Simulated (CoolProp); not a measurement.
A single-stage vapour-compression cycle with the fluid: evaporating at 194.15 K (dew point), condensing at 241.15 K (bubble point), superheat 0 K, subcooling 0 K, compressor efficiency 0.85, no pressure losses. The same conditions are run with several fluids, on thermodynamics alone (safety and materials aside).

Model: reference Helmholtz-energy equation of state of each fluid (ethylene: Smukala 2000; R125: Lemmon 2005; nitrous oxide: Lemmon 2006; propylene: Lemmon 2013; CHF3 (R23): Penoncello 2003; R13: Platzer 1990), in CoolProp. The equations of Platzer and Polt are older, rougher fits.

```tsv
fluid	cooling COP	pressure ratio	discharge temperature (K)	refrigerating effect (kJ/kg)	volumetric capacity (kJ/m³)
ethylene	2.59	5.15	295.8	316	2120
R125	2.84	12.7	265.2	(withheld)	160
nitrous oxide	(withheld)	7.14	324.7	279	1370
propylene	2.93	10.5	(withheld)	(withheld)	181
CHF3 (R23)	2.73	7.82	(withheld)	(withheld)	959
R13	2.73	6.85	271.9	104	(withheld)
```

Task: What belongs in the gaps?

Result: 
- R125, refrigerating effect (kJ/kg): 128
- nitrous oxide, cooling COP: 2.71
- propylene, discharge temperature (K): 291.7
- propylene, refrigerating effect (kJ/kg): 370
- CHF3 (R23), discharge temperature (K): 298.9
- CHF3 (R23), refrigerating effect (kJ/kg): 175
- R13, volumetric capacity (kJ/m³): 807
